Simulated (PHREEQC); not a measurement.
## Copper plating or etch bath: speciation

Dissolve 36 mmol/kgw CuCl2 and 0.031 mmol/kgw KCl at 16 °C. Closed to the air; pH follows from the charge balance.

Computed with PHREEQC (ion-association model, wateq4f.dat).

Task: Give the saturation index SI = log(IAP/K) of Atacamite (Cu2(OH)3Cl), Tenorite (CuO), before anything precipitates. Which could form?

Result: Atacamite +0.96; Tenorite -0.68. Supersaturated: Atacamite. (pH 4.58.)
